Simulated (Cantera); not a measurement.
Standard-state values (1 bar) from the NASA 1993 polynomials, evaluated with Cantera. Values are per mole of reaction as written; species without (g) are pure solids or liquids, kept so even where they would boil at 1 bar.

Question: Between 300 and 698 K, where is each reaction favourable under standard conditions?
- 3 NH4Cl + N(g) + Ti ⇌ 4 NH3(g) + TiCl3

Answer: 
- 3 NH4Cl + N(g) + Ti ⇌ 4 NH3(g) + TiCl3: ΔG° is -567 kJ at 300 K and -721 kJ at 698 K; it stays negative (K > 1). ΔH° is -478 kJ and ΔS° 349 J/K at 698 K.
